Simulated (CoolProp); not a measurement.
The fluid at 293.15 K and 0.0741 MPa expands adiabatically to 0.00535 MPa with isentropic efficiency 0.7. The same conditions are run with several fluids, on thermodynamics alone (safety and materials aside).

The numbers come from the reference Helmholtz-energy equation of state of each fluid (trans-2-butene: Lemmon 2005; CH3F (R41): Lemmon 2006; R407C: Lemmon 2003; c-C4F8 (RC318): Platzer 1990; CHF3 (R23): Penoncello 2003) in CoolProp. The equations of Platzer and Polt are older, rougher fits. Blends and air are pseudo-pure fits.

| fluid | work (kJ/kg) | final temperature (K) | final density (kg/m³) |
|---|---|---|---|
| trans-2-butene | 69.1 | 243.4 | 0.149 |
| CH3F (R41) | 97.7 | 197.7 | 0.111 |
| R407C | 43.9 | 234.1 | 0.237 |
| c-C4F8 (RC318) | 20.6 | 264.5 | 0.488 |
| CHF3 (R23) | 50.9 | 215.9 | 0.209 |
